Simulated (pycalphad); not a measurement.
Computed with pycalphad from the COST 507 light-alloy database (1999), at 1 atm. The database dates from 1999; later assessments differ in places, in temperatures and in the compounds included. Phase fractions are per mole of atoms.

Question: Give the equilibrium state of Mg-0.98Si-0.42Cu (at.%) at 177 °C.

Answer: HCP_A3, fraction 0.958, with <0.01 Si, <0.01 Cu at.%; MG2SI, fraction 0.029, with 33.3 Si, no Cu at.%; CUMG2, fraction 0.013, with no Si, 33.3 Cu at.%.

Question: Give the equilibrium state of Mg-0.98Si-0.42Cu (at.%) at 617 °C.

Answer: 
```
T = 890.00 K, P = 101325 Pa, N = 1 mol of atoms
G = -39883 J/mol, H = 17220 J/mol, S = 64.16 J/(mol K)  (SER reference)
chemical potentials (J/mol): Mg -39273, Si -81220, Cu -86657
phase             fraction      x(Mg)      x(Si)      x(Cu)
HCP_A3              0.8325     0.9999   1.96e-05   0.000103
LIQUID              0.1447     0.9565     0.0151     0.0284
MG2SI               0.0228     0.6667     0.3333       none
```

Database names, with the compositions (at.%) that they take in these runs: MG2SI: Mg 67 Si 33; CUMG2: Mg 67 Cu 33. HCP_A3 is hcp. An entry "none" or "no" means that the model of the phase leaves that element out.
